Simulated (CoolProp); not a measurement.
A single-stage vapour-compression cycle with the fluid: evaporating at 263.15 K (dew point), condensing at 325.15 K (bubble point), superheat 5 K, subcooling 8 K, compressor efficiency 0.75, no pressure losses. The same conditions are run with several fluids, on thermodynamics alone (safety and materials aside).

The numbers come from the reference Helmholtz-energy equation of state of each fluid (R152A: Outcalt 1996; R1132(E): Akasaka 2024; R1234yf: Lemmon 2022; R236EA: Rui 2013; n-pentane: Thol 2019; vinyl chloride: Thol 2022) in CoolProp.

### Question
Rank R152A, R1132(E), R1234yf, R236EA, n-pentane, vinyl chloride by cooling COP, highest first.

### Answer
vinyl chloride (2.67), n-pentane (2.62), R152A (2.55), R236EA (2.45), R1234yf (2.28), R1132(E) (2.26)

```
fluid           pressure ratio  discharge temperature (K)  refrigerating effect (kJ/kg)  volumetric capacity (kJ/m³)
--------------  --------------  -------------------------  ----------------------------  ---------------------------
R152A                     6.82                      365.6                           226                         1290
R1132(E)                  5.34                      367.4                           169                         3200
R1234yf                   6.16                      335.0                           100                         1230
R236EA                    9.67                      329.1                           110                          383
n-pentane                 11.1                      334.7                           276                          137
vinyl chloride            6.94                      388.5                           274                          939
```
